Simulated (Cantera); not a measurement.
## SiO₂ + CO (carbothermic reduction)

A closed system holds: 1 mol SiO₂, a varied amount of CO, at 10.0 mbar.

Cantera equilibrium calculation (NASA polynomials, part measured and part estimated; ideal gas, pure solids and liquids). Candidate condensed phases: C, Si, SiC, SiO₂; 20 gas species. The tables hold silica as quartz up to 1696 K and as liquid above; real silica turns to tridymite and cristobalite and melts near 1996 K. The numbers say what is thermodynamically allowed, not how fast it happens.

Task: Map the stable condensed phases over T = 1323, 1423, 1523, 1623, 1723, 1823, 1923, 2023, 2123, 2223, 2323, 2423, 2523, 2623 K and n(CO) in mol = 1.5, 1.9, 2.5, 3.2, 4.2, 5.4, 7, 9.1.

Result: 
```
T in K \ n(CO) in mol
         1.5 1.9 2.5 3.2 4.2 5.4   7 9.1
   2623    A   A   A   A   A   A   A   A
   2523    A   A   A   A   A   A   A   A
   2423    B   A   A   A   A   A   A   A
   2323    B   B   B   B   A   A   A   A
   2223    B   B   B   B   B   B   A   A
   2123    B   B   B   B   B   B   B   B
   2023    B   B   B   B   B   B   B   B
   1923    B   B   B   B   B   B   B   B
   1823    B   B   B   B   B   B   B   B
   1723    B   B   B   B   B   B   B   B
   1623    B   B   B   B   B   B   B   B
   1523    B   B   B   B   B   B   B   B
   1423    B   B   B   B   B   B   B   B
   1323    B   B   B   B   B   B   B   B
```
A: gas only; B: SiO₂.
